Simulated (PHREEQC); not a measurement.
PHREEQC input (ion-association model, wateq4f.dat):

```
SOLUTION_MASTER_SPECIES
  An  An-  0  An  62.0  # stands for a non-complexing anion
SOLUTION_SPECIES
  An- = An-
    -log_k 0
    -gamma 3.0 0
PHASES
  Fix_H+
    H+ = H+
    -log_k 0
SOLUTION 1
  temp 25
  units mmol/kgw
  pH 7 charge
  Cl 0.478
  Pb 0.035
  Ni 0.15
  Cd 0.054
  Na 100
  An 100
END
SELECTED_OUTPUT 1
  -reset false
  -pH true
  -pe true
  -ionic_strength true
  -water true
  -totals Cd Cl Na Ni Pb
  -molalities Hfo_wOH Hfo_wOH2+ Hfo_wO- Hfo_sOH Hfo_sOH2+ Hfo_sO- Hfo_sONi+ Hfo_wONi+ Hfo_sOCd+ Hfo_wOCd+
    Hfo_sOPb+ Hfo_wOPb+
  -saturation_indices Cd(OH)2 CdOHCl Litharge Cotunnite Laurionite Ni(OH)2 Halite
USER_PUNCH 1
  -headings sigma psi
  10 PUNCH EDL("sigma", "Hfo"), EDL("psi", "Hfo")
PRINT
  -reset false
USE solution 1
SURFACE 1
  Hfo_wOH 0.00123596 600 0.55
  Hfo_sOH 3.08989e-05
EQUILIBRIUM_PHASES 1
  Fix_H+ -3 HAn 10
    -force_equality true
  O2(g) -0.68 10
END
# ... the last block is repeated for the other 16 points of pH, with NaOH or the acid as the point needs
```

Selected output (columns that matter, 17 of 17 rows; pH added in front):

```
pH	mu	Cd	Na	Ni	Pb	m_Hfo_wOH	si_Cd(OH)2	si_CdOHCl	si_Litharge	si_Cotunnite	si_Ni(OH)2	si_Halite	sigma	psi
3	0.10255	5.4e-05	0.1	0.00015	3.4151e-05	2.3401e-05	-12.36	-8.6678	-11.623	-7.0106	-9.0592	-6.1287	0.36342	0.15236
3.38	0.10182	5.4e-05	0.1	0.00015	3.1093e-05	5.257e-05	-11.599	-8.2866	-10.903	-7.0498	-8.2983	-6.1282	0.3547	0.1513
3.75	0.10147	5.3998e-05	0.1	0.00015	2.367e-05	0.00010737	-10.858	-7.916	-10.281	-7.1675	-7.5579	-6.1279	0.3384	0.14898
4.12	0.10128	5.3995e-05	0.1	0.00014999	1.4904e-05	0.00019712	-10.118	-7.5456	-9.7418	-7.3679	-6.8176	-6.1277	0.31178	0.14485
4.5	0.10114	5.3988e-05	0.1	0.00014997	8.6656e-06	0.00032228	-9.3582	-7.1654	-9.2172	-7.6032	-6.0575	-6.1276	0.2743	0.13836
4.88	0.10104	5.3975e-05	0.1	0.00014992	5.1685e-06	0.00046317	-8.5982	-6.7853	-8.6816	-7.8275	-5.2976	-6.1275	0.23104	0.12966
5.25	0.10095	5.3938e-05	0.1	0.00014974	2.863e-06	0.00059541	-7.8583	-6.4155	-8.1985	-8.0842	-4.558	-6.1274	0.18862	0.11942
5.62	0.10087	5.3799e-05	0.1	0.00014901	1.1377e-06	0.00070901	-7.1194	-6.0465	-7.8601	-8.4858	-3.82	-6.1273	0.14955	0.1078
6	0.10079	5.322e-05	0.1	0.0001459	3.4546e-07	0.00079924	-6.364	-5.671	-7.62	-9.0056	-3.0691	-6.1272	0.11474	0.094728
6.38	0.1007	5.1105e-05	0.1	0.00013428	1.0942e-07	0.00085847	-5.6215	-5.3085	-7.3647	-9.5101	-2.345	-6.1271	0.08623	0.081015
6.75	0.10056	4.4995e-05	0.1	0.00010384	4.0021e-08	0.00087926	-4.9367	-4.9935	-7.0737	-9.9588	-1.7166	-6.1269	0.065116	0.068135
7.12	0.10048	3.2294e-05	0.10013	5.8539e-05	1.5336e-08	0.00085801	-4.3408	-4.7674	-6.7782	-10.403	-1.2256	-6.1261	0.049584	0.056448
7.5	0.10045	1.5994e-05	0.10028	2.2562e-05	5.5916e-09	0.00080938	-3.8863	-4.6926	-6.5182	-10.902	-0.8802	-6.1252	0.035957	0.044078
7.88	0.10045	5.1958e-06	0.10038	6.3836e-06	1.9612e-09	0.00076346	-3.6154	-4.8016	-6.3352	-11.479	-0.6698	-6.1246	0.022419	0.029357
8.25	0.10047	1.3302e-06	0.10044	1.5659e-06	7.4621e-10	0.00073008	-3.4692	-5.0252	-6.2158	-12.1	-0.5434	-6.1243	0.0094477	0.012918
8.62	0.10049	3.0966e-07	0.10049	3.6381e-07	3.3008e-10	0.000701	-3.3668	-5.2929	-6.1202	-12.744	-0.4462	-6.124	-0.0032442	-0.0044765
9	0.10052	6.92e-08	0.10055	8.4218e-08	1.7473e-10	0.00066905	-3.269	-5.575	-6.024	-13.408	-0.3495	-6.1238	-0.016803	-0.022487
```

The oxide is taken as insoluble; below pH 4 it would dissolve.
